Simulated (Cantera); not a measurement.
# Stirred combustor or abatement burner

A perfectly stirred reactor is fed with C₂H₄ : O₂ : N₂ = 1 : 3.8 : 41.8 (molar parts), at 1.00 bar; it is adiabatic with a 373 K inlet, and is followed from long to short residence time, starting on the burning branch (τ in s: 0.16, 0.064, 0.025, 0.0098, 0.0038, 0.0015, 0.00059, 0.00023, 9e-05, 3.5e-05, 1.4e-05, 5.4e-06).

Computed with Cantera and GRI-Mech 3.0 (53 species, 325 reactions). GRI-Mech 3.0 was tuned for natural gas; its chemistry of ethylene as a main component is partial and can be far from experiment.

```
τ (s)    T (K)   x C₂H₄    x O₂     x NO    x HCN     x C₂H    x CH₃
-------  -----  -------  ------  -------  -------  --------  -------
0.16      1232  2.61e-5  0.0177  4.19e-7  2.84e-9  6.19e-11  9.45e-7
0.064     1224  4.37e-5  0.0182  4.23e-7  5.50e-9  9.64e-11  1.83e-6
0.025     1206  8.21e-5  0.0193  4.32e-7  1.26e-8  1.50e-10  3.84e-6
0.0098     373   0.0215  0.0815   <1e-12   <1e-12    <1e-12   <1e-12
0.0038     373   0.0215  0.0815   <1e-12   <1e-12    <1e-12   <1e-12
0.0015     373   0.0215  0.0815   <1e-12   <1e-12    <1e-12   <1e-12
0.00059    373   0.0215  0.0815   <1e-12   <1e-12    <1e-12   <1e-12
0.00023    373   0.0215  0.0815   <1e-12   <1e-12    <1e-12   <1e-12
9.0e-5     373   0.0215  0.0815   <1e-12   <1e-12    <1e-12   <1e-12
3.5e-5     373   0.0215  0.0815   <1e-12   <1e-12    <1e-12   <1e-12
1.4e-5     373   0.0215  0.0815   <1e-12   <1e-12    <1e-12   <1e-12
5.4e-6     373   0.0215  0.0815   <1e-12   <1e-12    <1e-12   <1e-12
```
x: mole fraction; the columns are a selection and need not sum to one.
